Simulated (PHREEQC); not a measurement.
Predominance of As at 40 °C: total As 0.0002 mol/kgw, in an inert sodium salt; pH is set by adding NaOH or an inert acid, and the ionic strength runs from 0.0016 to 0.45 mol/kgw over the map. No CO2 enters from the air. The second axis is pe, inside the stability field of water, with full redox equilibrium. Solids allowed: Arsenolite, As_native. Others were left out.  Each point names the form that holds most of the As.

The numbers come from PHREEQC with the ion-association model, wateq4f.dat.

Problem. Which form predominates at each of these points? (1) pH 5, pe 0 (Eh 0.00 V); (2) pH 4, pe 7 (Eh 0.43 V); (3) pH 13, pe -4 (Eh -0.25 V); (4) pH 1, pe 0 (Eh 0.00 V); (5) pH 10, pe 8 (Eh 0.50 V).

Solution. (1) H3AsO3 (aq); (2) H2AsO4-; (3) AsO4-3; (4) As_native (solid); (5) HAsO4-2.

Phases and species missing from the database can't appear, and slow reactions may keep a real system off this map. Away from 25 °C the constants follow the database's enthalpies or fits; those with neither stay at their 25 °C values.
